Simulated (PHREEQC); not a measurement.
PHREEQC input (Pitzer model, pitzer.dat):

```
SOLUTION 1
  temp 35
  units mmol/kgw
  pH 7 charge
  S(6) 1.3
  Na 1.406
  C(4) 0.053
  Cl 12
  K 12
END
```

Output (species under 1e-10 mol/kgw left out):

```
Initial solution 1.

-----------------------------Solution composition------------------------------

	Elements           Molality       Moles

	C(4)              5.300e-05   5.300e-05
	Cl                1.200e-02   1.200e-02
	K                 1.200e-02   1.200e-02
	Na                1.406e-03   1.406e-03
	S(6)              1.300e-03   1.300e-03

----------------------------Description of solution----------------------------

                                       pH  =   3.015      Charge balance
                                       pe  =   4.000
    Specific Conductance (µS/cm,  35°C)  = 2759
                        Density (g/cm³)  =   0.99472
                               Volume (L)  =   1.00636
                        Activity of water  =   1.000
                 Ionic strength (mol/kgw)  =   1.571e-02
                       Mass of water (kg)  =   1.000e+00
                 Total alkalinity (eq/kg)  =  -1.194e-03
                       Total CO2 (mol/kg)  =   5.300e-05
                       Temperature (°C)  =  35.00
                  Electrical balance (eq)  =   6.112e-15
 Percent error, 100*(Cat-|An|)/(Cat+|An|)  =   0.00
                               Iterations  =  15
                         Gamma iterations  =   3
                      Osmotic coefficient  =   0.95450
                         Density of water  =   0.99403
                                  Total H  = 1.110136e+02
                                  Total O  = 5.551152e+01

----------------------------Distribution of species----------------------------

                                                    MacInnes  MacInnes
                                MacInnes       Log       Log       Log    mole V
   Species          Molality    Activity  Molality  Activity     Gamma  cm³/mol

   H+              1.097e-03   9.654e-04    -2.960    -3.015    -0.055      0.00
   H2O             5.551e+01   9.995e-01     1.744    -0.000     0.000     18.12
C(4)          5.300e-05
   CO2             5.297e-05   5.305e-05    -4.276    -4.275     0.001     34.92
   HCO3-           3.109e-08   2.754e-08    -7.507    -7.560    -0.053     25.45
Cl            1.200e-02
   Cl-             1.200e-02   1.055e-02    -1.921    -1.977    -0.056     18.35
K             1.200e-02
   K+              1.200e-02   1.053e-02    -1.921    -1.977    -0.057      9.37
Na            1.406e-03
   Na+             1.406e-03   1.237e-03    -2.852    -2.908    -0.056     -0.89
S(6)          1.300e-03
   SO4-2           1.203e-03   6.994e-04    -2.920    -3.155    -0.235     15.77
   HSO4-           9.726e-05   8.533e-05    -4.012    -4.069    -0.057     40.91

------------------------------Saturation indices-------------------------------

  Phase               SI** log IAP   log K(308 K,   1 atm)

  Arcanite         -5.35     -7.11   -1.76  K2SO4
  Burkeite        -37.79    -38.56   -0.77  Na6CO3(SO4)2
  CO2(g)           -2.70     -4.28   -1.58  CO2
  Glaserite       -11.49    -15.15   -3.66  NaK3(SO4)2
  H2O(g)           -1.26     -0.00    1.26  H2O
  Halite           -6.48     -4.88    1.60  NaCl
  Kalicinite       -9.86    -19.80   -9.94  KHCO3
  Mirabilite       -8.13     -8.97   -0.84  Na2SO4:10H2O
  Misenite        -45.19    -56.00  -10.81  K8H6(SO4)7
  Nahcolite        -9.99    -20.73  -10.74  NaHCO3
  Natron          -19.80    -20.62   -0.82  Na2CO3:10H2O
  Sylvite          -4.95     -3.95    1.00  KCl
  Thenardite       -8.62     -8.97   -0.35  Na2SO4
  Trona           -29.97    -41.35  -11.38  Na3H(CO3)2:2H2O

**For a gas, SI = log10(fugacity). Fugacity = pressure * phi / 1 atm.
  For ideal gases, phi = 1.
```

Precipitation was switched off in this run. Complexes and solids missing from the database can't appear. Rows of some solids may be left out of the saturation table. The pe isn't typed and stays at its default of 4, so the indices of metals, sulfur and redox gases mean little. Solids whose constants lack an enthalpy keep their 25 °C log K in the table.
